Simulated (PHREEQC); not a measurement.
Predominance of Ca at 25 °C: total Ca 2e-06 mol/kgw, in an inert sodium salt; pH is set by adding NaOH or an inert acid, and the ionic strength runs from 0.010 to 0.33 mol/kgw over the map. No CO2 enters from the air. The second axis is log10 of total P in mol/kgw; Ca is present as Ca, under 0.21 atm of O2. Only these solids could form: Portlandite, Hydroxyapatite.  Each point names the form that holds most of the Ca.

Model: ion-association model, wateq4f.dat, run in PHREEQC.

```
log total P | pH from 1 to 9 in steps of 0.67
  -1.2 | 1111111112223
 -1.53 | 1111111112223
 -1.87 | 1111111111223
  -2.2 | 1111111111113
 -2.53 | 1111111111113
 -2.87 | 1111111111111
  -3.2 | 1111111111111
 -3.53 | 1111111111111
 -3.87 | 1111111111111
  -4.2 | 1111111111111
 -4.53 | 1111111111111
 -4.87 | 1111111111111
  -5.2 | 1111111111111
```

Key: 1 = Ca+2, 2 = CaHPO4 (aq), 3 = CaPO4-.

Phases and species missing from the database can't appear, and slow reactions may keep a real system off this map. H3PO4, which wateq4f.dat lacks, is added to it with the constant of phreeqc.dat.
